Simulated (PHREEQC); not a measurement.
PHREEQC input (ion-association model, phreeqc.dat):

```
SOLUTION 1
  temp 25
  units mmol/kgw
  pH 7 charge
  S(6) 34.049
  Fe(2) 6
  Mg 28
  Cl 0.682
  Na 0.098
END
```

Output (species under 1e-12 mol/kgw left out):

```
Initial solution 1.

-----------------------------Solution composition------------------------------

	Elements           Molality       Moles

	Cl                6.820e-04   6.820e-04
	Fe(2)             6.000e-03   6.000e-03
	Mg                2.800e-02   2.800e-02
	Na                9.800e-05   9.800e-05
	S(6)              3.405e-02   3.405e-02

----------------------------Description of solution----------------------------

                                       pH  =   3.502      Charge balance
                                       pe  =   4.000
    Specific Conductance (µS/cm,  25°C)  = 3892
                        Density (g/cm³)  =   1.00132
                               Volume (L)  =   1.00299
                        Activity of water  =   0.999
                 Ionic strength (mol/kgw)  =   7.846e-02
                       Mass of water (kg)  =   1.000e+00
                 Total alkalinity (eq/kg)  =  -6.820e-04
                       Temperature (°C)  =  25.00
                  Electrical balance (eq)  =   4.746e-12
 Percent error, 100*(Cat-|An|)/(Cat+|An|)  =   0.00
                               Iterations  =   8
                                  Total H  = 1.110131e+02
                                  Total O  = 5.564241e+01

----------------------------Distribution of species----------------------------

                                               Log       Log       Log    mole V
   Species          Molality    Activity  Molality  Activity     Gamma  cm³/mol

   H+              3.767e-04   3.147e-04    -3.424    -3.502    -0.078      0.00
   OH-             4.122e-11   3.214e-11   -10.385   -10.493    -0.108     -3.79
   H2O             5.551e+01   9.991e-01     1.744    -0.000     0.000     18.07
Cl            6.820e-04
   Cl-             6.805e-04   5.334e-04    -3.167    -3.273    -0.106     18.31
   FeCl+           1.503e-06   1.195e-06    -5.823    -5.923    -0.100     (0)
Fe(2)         6.000e-03
   Fe+2            3.787e-03   1.622e-03    -2.422    -2.790    -0.368    -21.53
   FeSO4           2.205e-03   2.245e-03    -2.657    -2.649     0.008     18.97
   FeHSO4+         5.841e-06   4.644e-06    -5.233    -5.333    -0.100     (0)
   FeCl+           1.503e-06   1.195e-06    -5.823    -5.923    -0.100     (0)
   FeOH+           2.041e-09   1.629e-09    -8.690    -8.788    -0.098     (0)
Mg            2.800e-02
   Mg+2            1.577e-02   6.825e-03    -1.802    -2.166    -0.364    -21.20
   MgSO4           1.223e-02   1.245e-02    -1.913    -1.905     0.008      5.84
   MgOH+           9.666e-11   7.868e-11   -10.015   -10.104    -0.089     (0)
Na            9.800e-05
   Na+             9.434e-05   7.538e-05    -4.025    -4.123    -0.097     -1.14
   NaSO4-          3.663e-06   2.940e-06    -5.436    -5.532    -0.095     15.97
S(6)          3.405e-02
   SO4-2           1.931e-02   7.783e-03    -1.714    -2.109    -0.395     15.45
   MgSO4           1.223e-02   1.245e-02    -1.913    -1.905     0.008      5.84
   FeSO4           2.205e-03   2.245e-03    -2.657    -2.649     0.008     18.97
   HSO4-           2.995e-04   2.381e-04    -3.524    -3.623    -0.100     40.50
   FeHSO4+         5.841e-06   4.644e-06    -5.233    -5.333    -0.100     (0)
   NaSO4-          3.663e-06   2.940e-06    -5.436    -5.532    -0.095     15.97

------------------------------Saturation indices-------------------------------

  Phase               SI** log IAP   log K(298 K,   1 atm)

  H2(g)           -15.05    -18.15   -3.10  H2
  H2O(g)           -1.50     -0.00    1.50  H2O
  Halite           -8.97     -7.40    1.57  NaCl
  Melanterite      -2.69     -4.90   -2.21  FeSO4:7H2O
  O2(g)           -53.18    -56.07   -2.89  O2

**For a gas, SI = log10(fugacity). Fugacity = pressure * phi / 1 atm.
  For ideal gases, phi = 1.
```

No solid was allowed to form. Rows of some solids may be left out of the saturation table. The pe isn't typed and stays at its default of 4, so the indices of metals, sulfur and redox gases mean little.
